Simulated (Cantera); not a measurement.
Source: NASA polynomial tables (part measured, part estimated), evaluated in Cantera. Values are per mole of reaction as written; species without (g) are pure solids or liquids, kept so even where they would boil at 1 bar. NbO: taken at fixed stoichiometry.

**Question.** Between 525 and 1325 K, where is each reaction favourable under standard conditions?
- NbO2(g) + H2O(g) → 2 OH(g) + NbO

**Answer.** 
- NbO2(g) + H2O(g) → 2 OH(g) + NbO: ΔG° is 125 kJ at 525 K and 146 kJ at 1325 K; it stays positive (K < 1). ΔH° is 119 kJ and ΔS° -21 J/K at 1325 K.
